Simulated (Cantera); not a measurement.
An adiabatic, constant-volume homogeneous reactor starts with C2H4 : O2 : N2 = 1 : 1.3 : 4.9 (molar parts), equivalence ratio 2.3, at 1223 K and 7500 Torr. Integrator tolerance rtol = 1e-08.

Model: GRI-Mech 3.0 (53 species, 325 reactions), integrated in Cantera. GRI-Mech 3.0 was tuned for natural gas; its chemistry of ethylene as a main component is partial and can be far from experiment.

Q: What does this change do: constant pressure in place of constant volume?

A: 
| quantity | before | after |
|---|---|---|
| time of steepest temperature rise | 0.522 ms | 0.524 ms |
| temperature at 2.00 s | 2864 K | 2487 K |
| equilibrium temperature | 2864 K | 2487 K |
| x(C2H4) at 2.00 s | <1e-12 (gas-phase equilibrium <1e-12) | <1e-12 (gas-phase equilibrium <1e-12) |
| x(O2) at 2.00 s | 3.14e-6 (gas-phase equilibrium 3.14e-6) | 3.47e-7 (gas-phase equilibrium 3.47e-7) |
| x(NO) at 2.00 s | 0.000130 (gas-phase equilibrium 0.000130) | 2.42e-5 (gas-phase equilibrium 2.42e-5) |
| x(NO2) at 2.00 s | 1.73e-9 (gas-phase equilibrium 1.73e-9) | 8.86e-11 (gas-phase equilibrium 8.86e-11) |
| x(CH2CO) at 2.00 s | 9.25e-11 (gas-phase equilibrium 1.01e-10) | 1.70e-11 (gas-phase equilibrium 1.88e-11) |
| x(CH2O) at 2.00 s | 4.09e-7 (gas-phase equilibrium 4.09e-7) | 1.42e-7 (gas-phase equilibrium 1.42e-7) |
| x(N2O) at 2.00 s | 3.28e-8 (gas-phase equilibrium 3.28e-8) | 3.55e-9 (gas-phase equilibrium 3.55e-9) |

Q: What does this change do: O2 1.3 to 1.6 parts?

A: 
```json
[
 {"quantity": "time of steepest temperature rise", "before": "0.522 ms", "after": "0.489 ms"},
 {"quantity": "temperature at 2.00 s", "before": "2864 K", "after": "3200 K"},
 {"quantity": "equilibrium temperature", "before": "2864 K", "after": "3200 K"},
 {"quantity": "x(C2H4) at 2.00 s", "before": "<1e-12 (gas-phase equilibrium <1e-12)", "after": "<1e-12 (gas-phase equilibrium <1e-12)"},
 {"quantity": "x(O2) at 2.00 s", "before": "3.14e-6 (gas-phase equilibrium 3.14e-6)", "after": "0.000196 (gas-phase equilibrium 0.000196)"},
 {"quantity": "x(NO) at 2.00 s", "before": "0.000130 (gas-phase equilibrium 0.000130)", "after": "0.00152 (gas-phase equilibrium 0.00152)"},
 {"quantity": "x(NO2) at 2.00 s", "before": "1.73e-9 (gas-phase equilibrium 1.73e-9)", "after": "1.32e-7 (gas-phase equilibrium 1.32e-7)"},
 {"quantity": "x(CH2CO) at 2.00 s", "before": "9.25e-11 (gas-phase equilibrium 1.01e-10)", "after": "1.82e-11 (gas-phase equilibrium 1.95e-11)"},
 {"quantity": "x(CH2O) at 2.00 s", "before": "4.09e-7 (gas-phase equilibrium 4.09e-7)", "after": "2.79e-7 (gas-phase equilibrium 2.79e-7)"},
 {"quantity": "x(N2O) at 2.00 s", "before": "3.28e-8 (gas-phase equilibrium 3.28e-8)", "after": "4.07e-7 (gas-phase equilibrium 4.07e-7)"}
]
```
Above 3000 K some thermodynamic fits are extrapolated.
